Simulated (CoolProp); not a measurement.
A single-stage vapour-compression cycle with R1234yf: evaporating at 310.15 K (dew point), condensing at 352.15 K (bubble point), superheat 0 K, subcooling 0 K, compressor efficiency 0.7, no pressure losses. Each further row changes one setting.

Computed with CoolProp (reference Helmholtz-energy equation of state, Lemmon 2022).

```json
[
 {"case": "as stated", "cooling COP": "2.96", "pressure ratio": "2.62", "discharge temperature (K)": "356.8", "refrigerating effect (kJ/kg)": "67.0", "volumetric capacity (kJ/m³)": "3560"},
 {"case": "evaporating temperature 315.15 K", "cooling COP": "3.58", "pressure ratio": "2.30", "discharge temperature (K)": "356.5", "refrigerating effect (kJ/kg)": "69.6", "volumetric capacity (kJ/m³)": "4240"},
 {"case": "condensing temperature 347.15 K", "cooling COP": "3.74", "pressure ratio": "2.36", "discharge temperature (K)": "351.1", "refrigerating effect (kJ/kg)": "76.4", "volumetric capacity (kJ/m³)": "4050"},
 {"case": "subcooling 5 K", "cooling COP": "3.41", "pressure ratio": "2.62", "discharge temperature (K)": "356.8", "refrigerating effect (kJ/kg)": "77.1", "volumetric capacity (kJ/m³)": "4090"},
 {"case": "superheat 10 K", "cooling COP": "3.16", "pressure ratio": "2.62", "discharge temperature (K)": "365.1", "refrigerating effect (kJ/kg)": "78.1", "volumetric capacity (kJ/m³)": "3880"},
 {"case": "compressor efficiency 0.6", "cooling COP": "2.54", "pressure ratio": "2.62", "discharge temperature (K)": "359.1", "refrigerating effect (kJ/kg)": "67.0", "volumetric capacity (kJ/m³)": "3560"}
]
```
